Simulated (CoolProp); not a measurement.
CHF3 (R23) at 293.15 K and 6.21 MPa flows at 3.4 m/s in a round tube of 2 mm bore and 0.25 µm roughness, fully developed (64/Re and Nu = 3.66 if laminar; Colebrook and Gnielinski if turbulent). Each further row changes one setting.

Computed with CoolProp (reference Helmholtz-energy equation of state, Penoncello 2003).

| case | Reynolds number | Darcy friction factor | pressure drop (Pa/m) | heat-transfer coefficient (W/(m² K)) | mass flow (kg/h) |
|---|---|---|---|---|---|
| as stated | … | 0.0192 | 51500 | … | 35.7 |
| velocity 6.8 m/s | 171000 | … | 183000 | 19700 | … |
| diameter 4 mm | 171000 | 0.0166 | … | 9650 | 143 |

Q: Complete the blanks.

A: 
- as stated, Reynolds number: 85300
- as stated, heat-transfer coefficient (W/(m² K)): 10900
- velocity 6.8 m/s, Darcy friction factor: 0.0170
- velocity 6.8 m/s, mass flow (kg/h): 71.4
- diameter 4 mm, pressure drop (Pa/m): 22300

Viscosity comes from a separate model (Shan 2000). Thermal conductivity comes from a separate model (Shan 2000).
